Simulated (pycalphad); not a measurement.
Computed with pycalphad from the COST 507 light-alloy database (1999), at 1 atm. The data set is of 1999 and partly superseded. Phase fractions are per mole of atoms.

Problem. Give the equilibrium state of Al-2.09Si-1.75C (at.%) at 1202 °C.

Solution. liquid, fraction 0.959, with 2.2 Si, 0.01 C at.%; AL4C3, fraction 0.041, with 0.09 Si, 42.9 C at.%.

Problem. Give the equilibrium state of Al-2.09Si-1.75C (at.%) at 527 °C.

Solution. fcc, fraction 0.953, with 0.98 Si, <0.01 C at.%; AL4SIC4, fraction 0.039, with 11.1 Si, 44.4 C at.%; diamond (Si), fraction 0.007, with >99.99 Si, <0.01 C at.%.

Database names, with the compositions (at.%) that they take in these runs: AL4C3: Al 57 C 43; AL4SIC4: Al 44 C 44 Si 11.
